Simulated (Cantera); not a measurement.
A freely propagating, adiabatic, planar premixed flame of C₂H₆ : O₂ : N₂ = 1 : 2.69 : 7.81 (molar parts), unburnt at 623 K and 1000000 Pa; multicomponent+Soret transport, grid criteria slope 0.08 and curve 0.16, no radiation.

Cantera simulation using GRI-Mech 3.0 (53 species, 325 reactions); the numbers are that mechanism's predictions, not measurements. Burning velocities carry a grid error of a few per cent, more on coarse grids.

Q: Predict: laminar burning velocity; thermal thickness; peak x(CH₃); peak x(CH₄).

A: 
```
Item                          Value
------------------------  ---------
laminar burning velocity   114 cm/s
thermal thickness         0.0344 mm
peak x(CH₃)                 0.00389
peak x(CH₄)                 0.00646
```
